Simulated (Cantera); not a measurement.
A Cantera script and what it prints.

```python
import numpy as np
import cantera as ct

gas_names = """
    N2 H2 H2O2
""".split()
cond_names = """
    Cr2O3(s) Cr2O3(L) CrN(s)
""".split()


# ... load() reads the species with a 1 bar reference pressure and builds the phases ...
species = {s.name: s for s in load("nasa_gas.yaml", gas_names) + load("nasa_condensed.yaml", cond_names)}
# Each term lists the table entries of one substance; the one whose range holds T is used.
reactions = {
    '2 N2(g) + 2 Cr2O3 + 3 H2(g) = 4 CrN + 3 H2O2(g)':
        [(-2, ['N2']), (-2, ['Cr2O3(s)', 'Cr2O3(L)']), (-3, ['H2']), (4, ['CrN(s)']), (3, ['H2O2'])],
}


def pick(names, T):
    return next(species[n] for n in names if species[n].thermo.min_temp <= T <= species[n].thermo.max_temp)


results = []
for label, terms in reactions.items():
    print(label)
    print("     T/K   dH/kJ  dS/(J/K)   dG/kJ   log10 K")
    for T in [1298, 1323, 1348, 1373, 1398, 1423, 1448, 1473, 1498]:
        used = [(nu, pick(names, T)) for nu, names in terms]
        dH = sum(nu * s.thermo.h(T) for nu, s in used) / 1e6
        dS = sum(nu * s.thermo.s(T) for nu, s in used) / 1e3
        dG = dH - T * dS / 1e3
        logK = -dG * 1e6 / (ct.gas_constant * T * np.log(10))
        results.append((label, T, dH, dS, dG, logK, [s.name for _, s in used]))
        print(f"{T:8g} {dH:8.1f} {dS:8.1f} {dG:8.1f} {logK:8.2f}")
```

Output:

```
2 N2(g) + 2 Cr2O3 + 3 H2(g) = 4 CrN + 3 H2O2(g)
     T/K   dH/kJ  dS/(J/K)   dG/kJ   log10 K
    1298   1371.8   -120.5   1528.3   -61.50
    1323   1371.8   -120.6   1531.3   -60.46
    1348   1371.8   -120.6   1534.3   -59.45
    1373   1371.7   -120.6   1537.3   -58.49
    1398   1371.7   -120.6   1540.4   -57.55
    1423   1371.7   -120.6   1543.4   -56.65
    1448   1371.7   -120.6   1546.4   -55.78
    1473   1371.8   -120.6   1549.4   -54.94
    1498   1371.8   -120.6   1552.4   -54.13
```

Standard-state values (1 bar) from the NASA 1993 polynomials, evaluated with Cantera. Condensed species are held in their standard states even where they would react or evaporate.
